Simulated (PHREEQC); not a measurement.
Part of a PHREEQC output (ion-association model, phreeqc.dat) (species under 1e-09 mol/kgw left out):

```
Initial solution 1.

-----------------------------Solution composition------------------------------

	Elements           Molality       Moles

	Li                1.300e-03   1.300e-03
	Na                9.200e-04   9.200e-04
	S(6)              4.500e-02   4.500e-02
	Zn                1.700e-02   1.700e-02

----------------------------Description of solution----------------------------

                                       pH  =   1.529      Charge balance
                                       pe  =   4.000
    Specific Conductance (µS/cm,   6°C)  = 8557
                        Density (g/cm³)  =   1.00466
                               Volume (L)  =   1.00085
                        Activity of water  =   0.998
                 Ionic strength (mol/kgw)  =   8.738e-02
                       Mass of water (kg)  =   1.000e+00
                 Total alkalinity (eq/kg)  =  -5.378e-02
                       Temperature (°C)  =   5.80
                  Electrical balance (eq)  =   6.530e-12
 Percent error, 100*(Cat-|An|)/(Cat+|An|)  =   0.00
                               Iterations  =   9
                                  Total H  = 1.110662e+02
                                  Total O  = 5.568622e+01

----------------------------Distribution of species----------------------------

                                               Log       Log       Log    mole V
   Species          Molality    Activity  Molality  Activity     Gamma  cm³/mol

   H+              3.545e-02   2.960e-02    -1.450    -1.529    -0.078      0.00
   H2O             5.551e+01   9.984e-01     1.744    -0.001     0.000     18.02
Li            1.300e-03
   Li+             1.259e-03   1.017e-03    -2.900    -2.993    -0.093     -0.55
   LiSO4-          4.135e-05   3.294e-05    -4.384    -4.482    -0.099     (0)
Na            9.200e-04
   Na+             8.910e-04   7.112e-04    -3.050    -3.148    -0.098     -2.47
   NaSO4-          2.899e-05   2.323e-05    -4.538    -4.634    -0.096     16.10
S(6)          4.500e-02
   SO4-2           1.858e-02   7.422e-03    -1.731    -2.129    -0.399     11.37
   HSO4-           1.833e-02   1.456e-02    -1.737    -1.837    -0.100     38.53
   ZnSO4           5.890e-03   6.009e-03    -2.230    -2.221     0.009     25.94
   Zn(SO4)2-2      1.066e-03   4.246e-04    -2.972    -3.372    -0.400    -33.46
   LiSO4-          4.135e-05   3.294e-05    -4.384    -4.482    -0.099     (0)
   NaSO4-          2.899e-05   2.323e-05    -4.538    -4.634    -0.096     16.10
Zn            1.700e-02
   Zn+2            1.004e-02   4.045e-03    -1.998    -2.393    -0.395    -23.29
   ZnSO4           5.890e-03   6.009e-03    -2.230    -2.221     0.009     25.94
   Zn(SO4)2-2      1.066e-03   4.246e-04    -2.972    -3.372    -0.400    -33.46

------------------------------Saturation indices-------------------------------

  Phase               SI** log IAP   log K(278 K,   1 atm)

  H2(g)           -11.08    -14.12   -3.04  H2
  H2O(g)           -2.03     -0.00    2.03  H2O
  O2(g)           -68.04    -70.77   -2.72  O2
  Zn(OH)2(e)      -10.84      0.66   11.50  Zn(OH)2

**For a gas, SI = log10(fugacity). Fugacity = pressure * phi / 1 atm.
  For ideal gases, phi = 1.
```

Question: What share of the Na does its main species hold, and what mean charge does dissolved Na carry?

Answer: Na+ holds 97 % of the Na; over all its species the charge per Na is 0.94.

Precipitation was switched off in this run. Constants without temperature data keep their 25 °C values here. Rows of some solids may be left out of the saturation table. The pe isn't typed and stays at its default of 4, so the indices of metals, sulfur and redox gases mean little. Solids whose constants lack an enthalpy keep their 25 °C log K in the table.
